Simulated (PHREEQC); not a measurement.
PHREEQC input (ion-association model, wateq4f.dat):

```
SOLUTION 1
  temp 25
  units mol/kgw
  pH 7 charge
  F 0.1468
  N(-3) 0.0514
  Si 0.022
  B 0.00042
  S(6) 2.1e-05
END
```

Output (species under 1e-10 mol/kgw left out):

```
Initial solution 1.

-----------------------------Solution composition------------------------------

	Elements           Molality       Moles

	B                 4.200e-04   4.200e-04
	F                 1.468e-01   1.468e-01
	N(-3)             5.140e-02   5.140e-02
	S(6)              2.100e-05   2.100e-05
	Si                2.200e-02   2.200e-02

----------------------------Description of solution----------------------------

                                       pH  =   3.220      Charge balance
                                       pe  =   4.000
                        Activity of water  =   0.999
                 Ionic strength (mol/kgw)  =   7.413e-02
                       Mass of water (kg)  =   1.000e+00
                 Total alkalinity (eq/kg)  =  -9.544e-02
                       Temperature (°C)  =  25.00
                  Electrical balance (eq)  =  -8.936e-13
 Percent error, 100*(Cat-|An|)/(Cat+|An|)  =  -0.00
                               Iterations  =  15
                                  Total H  = 1.112243e+02
                                  Total O  = 5.550636e+01

----------------------------Distribution of species----------------------------

                                               Log       Log       Log    mole V
   Species          Molality    Activity  Molality  Activity     Gamma  cm³/mol

   H+              7.187e-04   6.020e-04    -3.143    -3.220    -0.077      0.00
   H2O             5.551e+01   9.985e-01     1.744    -0.001     0.000     18.07
B             4.200e-04
   BF4-            3.811e-04   2.935e-04    -3.419    -3.532    -0.113     (0)
   BF3OH-          2.635e-05   2.029e-05    -4.579    -4.693    -0.113     (0)
   BF2(OH)2-       6.770e-06   5.213e-06    -5.169    -5.283    -0.113     (0)
   H3BO3           5.747e-06   5.846e-06    -5.241    -5.233     0.007     (0)
   BF(OH)3-        1.780e-08   1.370e-08    -7.750    -7.863    -0.113     (0)
F             1.468e-01
   SiF6-2          2.200e-02   9.090e-03    -1.658    -2.041    -0.384     (0)
   F-              7.512e-03   5.888e-03    -2.124    -2.230    -0.106     (0)
   HF              5.226e-03   5.316e-03    -2.282    -2.274     0.007     (0)
   BF4-            3.811e-04   2.935e-04    -3.419    -3.532    -0.113     (0)
   HF2-            1.532e-04   1.201e-04    -3.815    -3.920    -0.106     (0)
   H2F2            7.241e-05   7.365e-05    -4.140    -4.133     0.007     (0)
   BF3OH-          2.635e-05   2.029e-05    -4.579    -4.693    -0.113     (0)
   BF2(OH)2-       6.770e-06   5.213e-06    -5.169    -5.283    -0.113     (0)
   BF(OH)3-        1.780e-08   1.370e-08    -7.750    -7.863    -0.113     (0)
N(-3)         5.140e-02
   NH4+            5.140e-02   4.103e-02    -1.289    -1.387    -0.098     (0)
   NH4SO4-         4.368e-06   3.502e-06    -5.360    -5.456    -0.096     (0)
   NH3             3.884e-08   3.884e-08    -7.411    -7.411     0.000     (0)
S(6)          2.100e-05
   SO4-2           1.614e-05   6.626e-06    -4.792    -5.179    -0.387     (0)
   NH4SO4-         4.368e-06   3.502e-06    -5.360    -5.456    -0.096     (0)
   HSO4-           4.871e-07   3.878e-07    -6.312    -6.411    -0.099     (0)
Si            2.200e-02
   SiF6-2          2.200e-02   9.090e-03    -1.658    -2.041    -0.384     (0)
   H4SiO4          1.072e-06   1.091e-06    -5.970    -5.962     0.007     (0)

------------------------------Saturation indices-------------------------------

  Phase               SI** log IAP   log K(298 K,   1 atm)

  Chalcedony       -2.41     -5.96   -3.55  SiO2
  Cristobalite     -2.37     -5.96   -3.59  SiO2
  H2(g)           -14.44    -17.59   -3.15  H2
  H2O(g)           -1.51     -0.00    1.51  H2O
  NH3(g)           -9.18     -7.41    1.77  NH3
  O2(g)           -54.31    -57.20   -2.89  O2
  Quartz           -1.98     -5.96   -3.98  SiO2
  Silicagel        -2.94     -5.96   -3.02  SiO2
  SiO2(a)          -3.25     -5.96   -2.71  SiO2

**For a gas, SI = log10(fugacity). Fugacity = pressure * phi / 1 atm.
  For ideal gases, phi = 1.
```

Precipitation was switched off in this run. SiF6-2 is the database's only silicon fluoride. Real BF4- forms and hydrolyses slowly; the run takes it at equilibrium. Rows of some solids may be left out of the saturation table. The pe isn't typed and stays at its default of 4, so the indices of metals, sulfur and redox gases mean little.
